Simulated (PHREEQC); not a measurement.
PHREEQC input (ion-association model, phreeqc.dat):

```
SOLUTION 1
  temp 20
  units mmol/kgw
  pH 7 charge
  F 46
  Cl 13.7
  Al 3.1
  Cu(2) 2.2
END
```

Output (species under 1e-12 mol/kgw left out):

```
Initial solution 1.

-----------------------------Solution composition------------------------------

	Elements           Molality       Moles

	Al                3.100e-03   3.100e-03
	Cl                1.370e-02   1.370e-02
	Cu(2)             2.200e-03   2.200e-03
	F                 4.600e-02   4.600e-02

----------------------------Description of solution----------------------------

                                       pH  =   1.926      Charge balance
                                       pe  =   4.000
    Specific Conductance (µS/cm,  20°C)  = 4878
                        Density (g/cm³)  =   0.99924
                               Volume (L)  =   1.00239
                        Activity of water  =   0.999
                 Ionic strength (mol/kgw)  =   1.981e-02
                       Mass of water (kg)  =   1.000e+00
                 Total alkalinity (eq/kg)  =  -4.600e-02
                       Temperature (°C)  =  20.00
                  Electrical balance (eq)  =  -3.209e-17
 Percent error, 100*(Cat-|An|)/(Cat+|An|)  =  -0.00
                               Iterations  =  12
                                  Total H  = 1.110584e+02
                                  Total O  = 5.550622e+01

----------------------------Distribution of species----------------------------

                                               Log       Log       Log    mole V
   Species          Molality    Activity  Molality  Activity     Gamma  cm³/mol

   H+              1.331e-02   1.185e-02    -1.876    -1.926    -0.050      0.00
   H2O             5.551e+01   9.989e-01     1.744    -0.000     0.000     18.05
Al            3.100e-03
   AlF3            1.580e-03   1.587e-03    -2.801    -2.799     0.002     (0)
   AlF4-           1.448e-03   1.264e-03    -2.839    -2.898    -0.059     (0)
   AlF2+           7.215e-05   6.328e-05    -4.142    -4.199    -0.057     (0)
   AlF+2           1.094e-07   6.473e-08    -6.961    -7.189    -0.228     (0)
   Al+3            9.450e-12   3.332e-12   -11.025   -11.477    -0.453    -41.36
Cl            1.370e-02
   Cl-             1.366e-02   1.188e-02    -1.864    -1.925    -0.061     18.00
   CuCl+           3.621e-05   3.153e-05    -4.441    -4.501    -0.060      2.12
   CuCl2           1.896e-07   1.904e-07    -6.722    -6.720     0.002     24.79
   CuCl3-          8.427e-12   7.338e-12   -11.074   -11.134    -0.060     (0)
Cu(2)         2.200e-03
   Cu+2            2.113e-03   1.265e-03    -2.675    -2.898    -0.223    -26.27
   CuF+            5.043e-05   4.399e-05    -4.297    -4.357    -0.059     (0)
   CuCl+           3.621e-05   3.153e-05    -4.441    -4.501    -0.060      2.12
   CuCl2           1.896e-07   1.904e-07    -6.722    -6.720     0.002     24.79
   CuOH+           1.224e-09   1.066e-09    -8.912    -8.972    -0.060     (0)
   CuCl3-          8.427e-12   7.338e-12   -11.074   -11.134    -0.060     (0)
F             4.600e-02
   HF              3.242e-02   3.257e-02    -1.489    -1.487     0.002     12.26
   F-              2.306e-03   2.003e-03    -2.637    -2.698    -0.061     -1.29
   AlF3            1.580e-03   1.587e-03    -2.801    -2.799     0.002     (0)
   AlF4-           1.448e-03   1.264e-03    -2.839    -2.898    -0.059     (0)
   HF2-            2.752e-04   2.400e-04    -3.560    -3.620    -0.059     21.91
   AlF2+           7.215e-05   6.328e-05    -4.142    -4.199    -0.057     (0)
   CuF+            5.043e-05   4.399e-05    -4.297    -4.357    -0.059     (0)
   AlF+2           1.094e-07   6.473e-08    -6.961    -7.189    -0.228     (0)

------------------------------Saturation indices-------------------------------

  Phase               SI** log IAP   log K(293 K,   1 atm)

  Al(OH)3(a)      -16.83     -5.70   11.13  Al(OH)3
  Gibbsite        -14.10     -5.70    8.40  Al(OH)3
  H2(g)           -11.89    -14.98   -3.09  H2
  H2O(g)           -1.63     -0.00    1.63  H2O
  O2(g)           -61.21    -64.06   -2.85  O2

**For a gas, SI = log10(fugacity). Fugacity = pressure * phi / 1 atm.
  For ideal gases, phi = 1.
```

This is a speciation only: nothing precipitates in the calculation. Complexes and solids missing from the database can't appear. Fluoro complexes past AlF4- and FeF3 are missing from the database. Rows of some solids may be left out of the saturation table. The pe isn't typed and stays at its default of 4, so the indices of metals, sulfur and redox gases mean little. The printed conductance leaves out ions that have no diffusion coefficient in the database.
